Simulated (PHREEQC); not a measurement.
Make-up at 20 °C: 0.011 mol/kgw Na2B4O7. It is in equilibrium with CO2 at log p = -1 (atm). Otherwise closed; pH follows from the charge balance.

Computed with PHREEQC (Pitzer model, pitzer.dat).

Each row changes one thing in this solution. Precipitation was switched off in this run.

| case | pH | ionic strength (mol/kgw) | HCO3- (mol/kgw) | B(OH)4- (mol/kgw) | B3O3(OH)4- (mol/kgw) | CO3-2 (mol/kgw) | SI of Boric_acid,s (B(OH)3) |
|---|---|---|---|---|---|---|---|
| as made | 7.09 | 0.0220 | 0.0215 | 0.000366 | 3.76e-5 | 2.10e-5 | -1.33 |
| Na2B4O7 from 0.011 to 0.0121 mol/kgw | 7.13 | 0.0242 | 0.0237 | 0.000443 | 5.53e-5 | 2.60e-5 | (withheld) |
| diluted 5-fold with water | 6.41 | 0.00440 | 0.00439 | 1.39e-5 | 5.60e-8 | 6.09e-7 | -2.03 |
| Na2B4O7 from 0.011 to 0.0011 mol/kgw | 6.11 | 0.00220 | 0.00220 | 3.43e-6 | 3.43e-9 | 1.40e-7 | (withheld) |
| Na2B4O7 from 0.011 to 0.0055 mol/kgw | 6.80 | 0.0110 | 0.0109 | (withheld) | (withheld) | 4.47e-6 | -1.63 |
| Na2B4O7 replaced by H3BO3 at the same molality | 4.39 | 4.12e-5 | 4.10e-5 | 1.56e-7 | 9.78e-10 | 4.22e-11 | -1.93 |
| Na2B4O7 from 0.011 to 0.0165 mol/kgw | 7.26 | 0.0331 | 0.0319 | 0.000822 | 0.000191 | 5.20e-5 | (withheld) |

### Question
Some entries are withheld; supply them.

### Answer

- Na2B4O7 from 0.011 to 0.0121 mol/kgw, SI of Boric_acid,s (B(OH)3): -1.29
- Na2B4O7 from 0.011 to 0.0011 mol/kgw, SI of Boric_acid,s (B(OH)3): -2.33
- Na2B4O7 from 0.011 to 0.0055 mol/kgw, B(OH)4- (mol/kgw): 8.97e-5
- Na2B4O7 from 0.011 to 0.0055 mol/kgw, B3O3(OH)4- (mol/kgw): 2.28e-6
- Na2B4O7 from 0.011 to 0.0165 mol/kgw, SI of Boric_acid,s (B(OH)3): -1.16
